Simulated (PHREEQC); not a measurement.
## Buffer: an equilibrium model

Make-up at 35 °C: 0.001 mol/kgw H3BO3, 0.0034 mol/kgw NaOH and 0.018 mol/kgw LiCl. Closed to the air; pH follows from the charge balance.

All values are PHREEQC results (ion-association model, wateq4f.dat), not measurements.

Each row changes one thing in this solution. This is a speciation only: nothing precipitates in the calculation.

```
case                                   pH  H3BO3 (mol/kgw)  SI of Halite (NaCl)
----------------------------------  -----  ---------------  -------------------
as made                             11.01          1.21e-5                -5.94
LiCl from 0.018 to 0.18 mol/kgw     10.92          1.13e-5           (withheld)
0.00055 mol/kgw Mg(NO3)2 added      10.97          1.31e-5           (withheld)
H3BO3 from 0.001 to 0.0005 mol/kgw  11.09          5.04e-6                -5.94
H3BO3 from 0.001 to 0.0011 mol/kgw  10.99          1.39e-5                -5.94
```

**Question.** What belongs in the gaps?

**Answer.** 
- LiCl from 0.018 to 0.18 mol/kgw, SI of Halite (NaCl): -5.09
- 0.00055 mol/kgw Mg(NO3)2 added, SI of Halite (NaCl): -5.95

Complexes and solids missing from the database can't appear. Some of these states are supersaturated (in Brucite, for instance).
